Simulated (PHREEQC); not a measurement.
Consider water at 85 °C with 0.01 mol CaCl2, 8.7e-05 mol NaF and 0.00052 mol H4SiO4 per kg of water. Closed to the air; pH follows from the charge balance.

Model: ion-association model, phreeqc.dat, run in PHREEQC.

Task: Give the saturation index SI = log(IAP/K) of Fluorite (CaF2), Quartz (SiO2), Chalcedony (SiO2), SiO2(a) (SiO2), before anything precipitates. Which could form?

Result: Fluorite -0.40; Quartz -0.04; Chalcedony -0.31; SiO2(a) -0.98. All of them are undersaturated. (pH 6.14.)

At this temperature some constants are extrapolated from 25 °C, and those without enthalpy data are left unchanged. SiF6-2 is the database's only silicon fluoride.

A positive SI says that a solid can form, not how fast.
